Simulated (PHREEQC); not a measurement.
PHREEQC input (ion-association model, wateq4f.dat):

```
SOLUTION_MASTER_SPECIES
  An  An-  0  An  62.0  # stands for a non-complexing anion
SOLUTION_SPECIES
  An- = An-
    -log_k 0
    -gamma 3.0 0
PHASES
  Fix_H+
    H+ = H+
    -log_k 0
SOLUTION 1
  temp 25
  units mmol/kgw
  pH 7 charge
  Cl 17
  Ca 8.5
  As(5) 0.56
  Na 2.12
  An 1
END
SELECTED_OUTPUT 1
  -reset false
  -pH true
  -pe true
  -ionic_strength true
  -water true
  -totals As Ca Cl Na As(3) As(5)
  -molalities Hfo_wOH Hfo_wOH2+ Hfo_wO- Hfo_sOH Hfo_sOH2+ Hfo_sO- Hfo_sOHCa+2 Hfo_wOCa+ Hfo_wH2AsO4 Hfo_wHAsO4-
    Hfo_wOHAsO4-3
  -saturation_indices Portlandite Ca3(AsO4)2:4w Halite
USER_PUNCH 1
  -headings sigma psi
  10 PUNCH EDL("sigma", "Hfo"), EDL("psi", "Hfo")
PRINT
  -reset false
USE solution 1
SURFACE 1
  Hfo_wOH 0.00426966 600 1.9
  Hfo_sOH 0.000106742
EQUILIBRIUM_PHASES 1
  Fix_H+ -4 HAn 10
    -force_equality true
  O2(g) -0.68 10
END
# ... the last block is repeated for the other 12 points of pH, with NaOH or the acid as the point needs
```

Selected output (columns that matter, 13 of 13 rows; pH added in front):

```
pH	mu	As	Ca	Cl	Na	m_Hfo_wOH	m_Hfo_wOH2+	m_Hfo_wO-	m_Hfo_sOH	si_Portlandite	si_Ca3(AsO4)2:4w	si_Halite	sigma	psi
4	0.029011	4.32e-10	0.0084999	0.017	0.00212	0.00072004	0.0029856	3.9781e-06	2.0711e-05	-17.138	-28.612	-6.1662	0.2162	0.15808
4.67	0.028522	4.6961e-10	0.0084996	0.017	0.00212	0.0013042	0.0023891	1.631e-05	3.7418e-05	-15.796	-25.846	-6.1653	0.14879	0.13944
5.33	0.028139	7.9504e-10	0.0084968	0.017	0.00212	0.0017497	0.0019234	3.6465e-05	4.8899e-05	-14.475	-22.757	-6.1645	0.088548	0.11351
6	0.027806	1.9096e-09	0.0084696	0.017	0.00212	0.0020425	0.0016072	5.9464e-05	4.2368e-05	-13.135	-19.387	-6.1638	0.046727	0.082469
6.67	0.027446	6.6201e-09	0.0083993	0.017	0.00212	0.0022419	0.001374	8.3799e-05	9.7604e-06	-11.797	-15.904	-6.1631	0.021619	0.049255
7.33	0.026827	4.0003e-08	0.0082239	0.017	0.00212	0.0022958	0.0011371	0.00010618	8.4539e-07	-10.484	-12.411	-6.1618	0.0059568	0.015684
8	0.025217	8.1344e-08	0.007212	0.017	0.0035856	0.0019159	0.00040466	0.0002078	2.4116e-07	-9.1952	-10.364	-5.9302	-0.00074508	-0.0020544
8.67	0.024329	1.8018e-08	0.006332	0.016999	0.0053272	0.00099263	3.6472e-05	0.00061889	4.1017e-07	-7.9082	-10.427	-5.7564	0.0011558	0.0032432
9.33	0.023956	9.4618e-09	0.0059455	0.016999	0.0061097	0.00030294	2.2018e-06	0.00095488	5.2507e-07	-6.6142	-9.7351	-5.696	0.0020654	0.005832
10	0.023919	8.513e-09	0.0058233	0.016999	0.006449	7.078e-05	1.0819e-07	0.0010608	5.2163e-07	-5.2834	-8.5426	-5.6725	0.0022138	0.0062538
10.67	0.02429	1.0349e-08	0.0057863	0.016999	0.0069772	1.5394e-05	5.1245e-09	0.0010593	4.0602e-07	-3.9494	-7.1872	-5.6391	0.0020608	0.0057789
11.33	0.026136	2.0261e-08	0.0057651	0.016999	0.0090872	3.395e-06	2.6009e-10	0.0010152	2.1103e-07	-2.6458	-5.7914	-5.5283	0.0016553	0.0044786
12	0.035212	8.5522e-08	0.0057546	0.016999	0.018995	7.7222e-07	1.3946e-11	0.00097953	7.1839e-08	-1.3692	-4.4409	-5.2253	0.00084361	0.0019685
```

The database has no arsenate complexes of Ca.
